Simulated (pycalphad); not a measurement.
An equivalent pycalphad script:

```python
from pycalphad import Database, equilibrium, calculate, variables as v
import numpy as np
db = Database('COST507.tdb')
comps = ['SI', 'TI', 'VA']
phases = ['BCC_A2', 'DIAMOND_A4', 'HCP_A3', 'LIQUID', 'SI2TI', 'SI3TI5', 'SI4TI5', 'SITI', 'SITI3']
eq = equilibrium(db, comps, phases, {v.X('TI'): 0.096, v.T: np.arange(2600, 499, -40), v.P: 101325, v.N: 1}, output=['HM', 'SM'])
```

CALPHAD calculation (pycalphad, COST 507 light-alloy database (1999)), 1 atm. The data set is of 1999 and partly superseded. Phase fractions are per mole of atoms. Diffusion is slow at the low end, where real alloys seldom reach equilibrium.

Results at three of the temperatures:

```
T = 2480.00 K, P = 101325 Pa, N = 1 mol of atoms
G = -167016 J/mol, H = 90885 J/mol, S = 103.99 J/(mol K)  (SER reference)
chemical potentials (J/mol): Si -146476, Ti -360431
phase             fraction      x(Si)      x(Ti)
LIQUID              1.0000     0.9040     0.0960
```

```
T = 1560.00 K, P = 101325 Pa, N = 1 mol of atoms
G = -79079 J/mol, H = 16352 J/mol, S = 61.17 J/(mol K)  (SER reference)
chemical potentials (J/mol): Si -60504, Ti -253989
phase             fraction      x(Si)      x(Ti)
DIAMOND_A4          0.7120     1.0000   9.56e-12
SI2TI               0.2880     0.6667     0.3333
```

```
T = 1080.00 K, P = 101325 Pa, N = 1 mol of atoms
G = -52106 J/mol, H = 2667 J/mol, S = 50.72 J/(mol K)  (SER reference)
chemical potentials (J/mol): Si -34250, Ti -220248
phase             fraction      x(Si)      x(Ti)
DIAMOND_A4          0.7120     1.0000   2.34e-14
SI2TI               0.2880     0.6667     0.3333
```

Changes of the phase set, refined by bisection:

```json
[
 {"T (K)": "1670.0", "phases above": "liquid", "phases below": "diamond (Si) + liquid"},
 {"T (K)": "1604.3", "phases above": "diamond (Si) + liquid", "phases below": "diamond (Si) + SI2TI"}
]
```

Database names, with the compositions (at.%) that they take in these runs: SI2TI: Si 67 Ti 33. DIAMOND_A4 is diamond (Si).
